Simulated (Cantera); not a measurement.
Feed: 1 mol SiC, a varied amount of CO₂, 9.1 mol N₂, 0.08 mol H₂O, equilibrated at 1 atm.

These are equilibrium values from Cantera (NASA tables, ideal gas, pure condensed phases), not measurements of a reactor. Candidate condensed phases: C, C₆H₆, C₇H₈, C₈H₁₈, H₂O, Si, SiC, SiO₂, Si₂N₂O, Si₃N₄; 151 gas species. N₂ is the only nitrogen source here; it is nearly inert below about 1500 K, so the nitride shown seldom forms there in practice. Mutual solubility and eutectic melting of coexisting phases are not modelled. The tables hold silica as quartz up to 1696 K and as liquid above; real silica turns to tridymite and cristobalite and melts near 1996 K. Gases not in the tables: Si(OH)₄. Kinetics and transport are ignored.

### Question
What condenses at these points (T in K, n(CO₂) in mol): (1923, 1.9); (1773, 4.6); (1873, 0.13); (1323, 1); (1423, 1); (1423, 3.4); (1573, 0.23); (1523, 4.6)?

### Answer
| T (K) | n(CO₂) in mol | condensed phases | Si condensed (%) |
|---|---|---|---|
| 1923 | 1.9 | SiO₂ + Si₂N₂O | 81.6 |
| 1773 | 4.6 | SiO₂ | 100.0 |
| 1873 | 0.13 | SiC + Si₂N₂O | 99.5 |
| 1323 | 1 | C + SiO₂ + Si₂N₂O | 100.0 |
| 1423 | 1 | C + Si₂N₂O | 100.0 |
| 1423 | 3.4 | SiO₂ | 100.0 |
| 1573 | 0.23 | C + Si₂N₂O | 100.0 |
| 1523 | 4.6 | SiO₂ | 100.0 |
